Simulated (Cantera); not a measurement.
# Stirred combustor or abatement burner

A perfectly stirred reactor is fed with 2.63 % C2H6, 20.5 % O2, 76.9 % N2, equivalence ratio 0.45, at 975 Torr; it is adiabatic with a 423 K inlet, and is followed from long to short residence time, starting on the burning branch (τ in s: 0.15, 0.066, 0.03, 0.013, 0.006, 0.0027, 0.0012, 0.00054, 0.00024, 0.00011, 4.9e-05, 2.2e-05).

Model: GRI-Mech 3.0 (53 species, 325 reactions), integrated in Cantera.

```tsv
τ (s)	T (K)	x C2H6	x O2	x CO2	x CH4	x NO	x O
0.15	1501	2.64e-6	0.111	0.0517	1.17e-7	3.31e-6	5.63e-5
0.066	1498	4.50e-6	0.111	0.0514	1.93e-7	2.83e-6	9.38e-5
0.030	1494	7.55e-6	0.111	0.0510	3.32e-7	2.21e-6	0.000151
0.013	1486	1.32e-5	0.112	0.0503	6.53e-7	1.58e-6	0.000241
0.0060	1475	2.29e-5	0.112	0.0491	1.39e-6	1.11e-6	0.000356
0.0027	1453	4.31e-5	0.113	0.0467	3.66e-6	7.31e-7	0.000486
0.0012	1403	0.000107	0.117	0.0410	1.55e-5	3.38e-7	0.000498
0.00054	423	0.0263	0.205	<1e-12	<1e-12	<1e-12	<1e-12
0.00024	423	0.0263	0.205	<1e-12	<1e-12	<1e-12	<1e-12
0.00011	423	0.0263	0.205	<1e-12	<1e-12	<1e-12	<1e-12
4.9e-5	423	0.0263	0.205	<1e-12	<1e-12	<1e-12	<1e-12
2.2e-5	423	0.0263	0.205	<1e-12	<1e-12	<1e-12	<1e-12
```
x: mole fraction; the columns are a selection and need not sum to one.
